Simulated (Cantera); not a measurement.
An isothermal, constant-pressure homogeneous reactor starts with 1.65 % CH4, 91.5 % H2, 0.860 % CO2, 5.95 % N2, at 1600 K and 100.0 Torr.

Computed with Cantera and GRI-Mech 3.0 (53 species, 325 reactions). GRI-Mech 3.0 stops at C3 and has no aromatics, soot or wall deposition, so with more carbon than oxygen in the feed, carbon stays in small species such as C2H2 where larger ones or solid carbon would form.

x: mole fraction; the columns are a selection and need not sum to one.

| t (s) | x CH4 | x H2 | x CO2 | x C2H4 | x HO2 | x CH2O |
|---|---|---|---|---|---|---|
| 0.000100 | 0.0165 | 0.915 | 0.00860 | 2.69e-12 | <1e-12 | <1e-12 |
| 0.000277 | 0.0165 | 0.915 | 0.00860 | 5.58e-11 | <1e-12 | 1.30e-12 |
| 0.000765 | 0.0165 | 0.915 | 0.00860 | 1.18e-9 | <1e-12 | 2.63e-11 |
| 0.00211 | 0.0165 | 0.915 | 0.00859 | 2.64e-8 | <1e-12 | 4.25e-10 |
| 0.00585 | 0.0165 | 0.915 | 0.00853 | 5.85e-7 | <1e-12 | ___ |
| 0.0162 | 0.0164 | 0.915 | 0.00813 | 5.84e-6 | <1e-12 | 5.12e-9 |
| 0.0447 | 0.0163 | 0.914 | 0.00679 | 1.08e-5 | <1e-12 | 5.20e-9 |
| 0.124 | 0.0160 | 0.911 | 0.00410 | 1.24e-5 | <1e-12 | ___ |
| 0.342 | 0.0153 | 0.908 | 0.00103 | 1.64e-5 | <1e-12 | ___ |
| 0.946 | 0.0135 | 0.908 | 4.69e-5 | 2.60e-5 | <1e-12 | ___ |
| 2.62 | 0.0102 | 0.910 | 2.66e-5 | 4.41e-5 | <1e-12 | ___ |
| 7.23 | 0.00631 | 0.913 | 2.63e-5 | 6.63e-5 | <1e-12 | ___ |
| 20.0 | 0.00378 | 0.914 | 2.59e-5 | 7.89e-5 | <1e-12 | 9.19e-10 |

Question: Complete the blanks.

Answer: 
- 0.00585, x CH2O: 2.56e-9
- 0.124, x CH2O: 4.05e-9
- 0.342, x CH2O: 2.70e-9
- 0.946, x CH2O: 2.11e-9
- 2.62, x CH2O: 1.71e-9
- 7.23, x CH2O: 1.23e-9
